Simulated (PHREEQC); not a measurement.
Solution (25 °C): 0.007 mol Ba(NO3)2, 0.00029 mol Na2SO4 and 0.0082 mol CsF per kg of water. Closed to the air; pH follows from the charge balance.

The numbers come from PHREEQC with the ion-association model, wateq4f.dat.

```json
[
 {"quantity": "pH", "before": "7.50", "after": "6.99"},
 {"quantity": "SO4-2 (mol/kgw)", "before": "0.000147", "after": "0.000136"},
 {"quantity": "BaSO4 (mol/kgw)", "before": "0.000142", "after": "0.000154"},
 {"quantity": "NaSO4- (mol/kgw)", "before": "2.26e-7", "after": "2.26e-7"},
 {"quantity": "BaOH+ (mol/kgw)", "before": "4.55e-9", "after": "1.51e-9"},
 {"quantity": "HSO4- (mol/kgw)", "before": "2.85e-10", "after": "8.90e-10"},
 {"quantity": "SI of Barite (BaSO4)", "before": "+3.43", "after": "+3.46"},
 {"quantity": "SI of Mirabilite (Na2SO4:10H2O)", "before": "-9.61", "after": "-9.59"}
]
```

Question: What was changed between the two runs?
(A) 0.007 mol/kgw MnCl2 added
(B) diluted 5-fold with water
(C) CsF left out

Answer: C, CsF left out

No solid was allowed to form. Some of these states are supersaturated (in Barite, for instance).
